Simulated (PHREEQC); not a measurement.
Part of a PHREEQC output (ion-association model, phreeqc.dat) (species under 1e-09 mol/kgw left out):

```
Initial solution 1.

-----------------------------Solution composition------------------------------

	Elements           Molality       Moles

	B                 1.620e-02   1.620e-02
	Cl                2.500e-01   2.500e-01
	Na                2.581e-01   2.581e-01

----------------------------Description of solution----------------------------

                                       pH  =   9.122      Charge balance
                                       pe  =   4.000
    Specific Conductance (µS/cm,  20°C)  = 21884
                        Density (g/cm³)  =   1.00932
                               Volume (L)  =   1.00641
                        Activity of water  =   0.991
                 Ionic strength (mol/kgw)  =   2.581e-01
                       Mass of water (kg)  =   1.000e+00
                 Total alkalinity (eq/kg)  =   8.100e-03
                       Temperature (°C)  =  20.00
                  Electrical balance (eq)  =  -2.365e-16
 Percent error, 100*(Cat-|An|)/(Cat+|An|)  =  -0.00
                               Iterations  =   7
                                  Total H  = 1.110530e+02
                                  Total O  = 5.555483e+01

----------------------------Distribution of species----------------------------

                                               Log       Log       Log    mole V
   Species          Molality    Activity  Molality  Activity     Gamma  cm³/mol

   OH-             1.305e-05   8.983e-06    -4.884    -5.047    -0.162     -3.62
   H2O             5.551e+01   9.911e-01     1.744    -0.004     0.000     18.05
B             1.620e-02
   H3BO3           8.113e-03   8.610e-03    -2.091    -2.065     0.026     38.83
   H2BO3-          8.087e-03   5.978e-03    -2.092    -2.223    -0.131     (0)
Cl            2.500e-01
   Cl-             2.500e-01   1.747e-01    -0.602    -0.758    -0.156     18.33
Na            2.581e-01
   Na+             2.581e-01   1.905e-01    -0.588    -0.720    -0.132     -1.12

------------------------------Saturation indices-------------------------------

  Phase               SI** log IAP   log K(293 K,   1 atm)

  H2(g)           -26.28    -29.37   -3.09  H2
  H2O(g)           -1.64     -0.00    1.63  H2O
  Halite           -3.04     -1.48    1.57  NaCl
  O2(g)           -32.43    -35.29   -2.85  O2

**For a gas, SI = log10(fugacity). Fugacity = pressure * phi / 1 atm.
  For ideal gases, phi = 1.
```

Question: What share of the B does its main species hold, and what mean charge does dissolved B carry?

Answer: H3BO3 holds 50 % of the B; over all its species the charge per B is -0.50.

No solid was allowed to form. Complexes and solids missing from the database can't appear. Rows of some solids may be left out of the saturation table. The pe isn't typed and stays at its default of 4, so the indices of metals, sulfur and redox gases mean little.
